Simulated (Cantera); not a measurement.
Cantera run:

```python
import numpy as np
import cantera as ct

gas_names = """
    SF6 Ca
""".split()
cond_names = """
    S(cr1) S(cr2) S(L) CaF2(a) CaF2(b) CaF2(L)
""".split()


# ... load() reads the species with a 1 bar reference pressure and builds the phases ...
species = {s.name: s for s in load("nasa_gas.yaml", gas_names) + load("nasa_condensed.yaml", cond_names)}
# Each term lists the table entries of one substance; the one whose range holds T is used.
reactions = {
    'S + 3 CaF2 = SF6(g) + 3 Ca(g)':
        [(-1, ['S(cr1)', 'S(cr2)', 'S(L)']), (-3, ['CaF2(a)', 'CaF2(b)', 'CaF2(L)']), (1, ['SF6']), (3, ['Ca'])],
}


def pick(names, T):
    return next(species[n] for n in names if species[n].thermo.min_temp <= T <= species[n].thermo.max_temp)


results = []
for label, terms in reactions.items():
    print(label)
    print("     T/K   dH/kJ  dS/(J/K)   dG/kJ   log10 K")
    for T in [350, 450, 550, 650, 750, 850, 950, 1050]:
        used = [(nu, pick(names, T)) for nu, names in terms]
        dH = sum(nu * s.thermo.h(T) for nu, s in used) / 1e6
        dS = sum(nu * s.thermo.s(T) for nu, s in used) / 1e3
        dG = dH - T * dS / 1e3
        logK = -dG * 1e6 / (ct.gas_constant * T * np.log(10))
        results.append((label, T, dH, dS, dG, logK, [s.name for _, s in used]))
        print(f"{T:8g} {dH:8.1f} {dS:8.1f} {dG:8.1f} {logK:8.2f}")
```

Output:

```
S + 3 CaF2 = SF6(g) + 3 Ca(g)
     T/K   dH/kJ  dS/(J/K)   dG/kJ   log10 K
     350   2987.0    507.3   2809.5  -419.28
     450   2977.3    482.8   2760.1  -320.37
     550   2969.3    466.8   2712.6  -257.62
     650   2962.1    454.7   2666.6  -214.28
     750   2955.2    444.8   2621.6  -182.58
     850   2947.6    435.3   2577.6  -158.40
     950   2939.0    425.7   2534.5  -139.36
    1050   2929.9    416.6   2492.4  -123.99
```

Source: NASA polynomial tables (part measured, part estimated), evaluated in Cantera. Condensed species are held in their standard states even where they would react or evaporate.
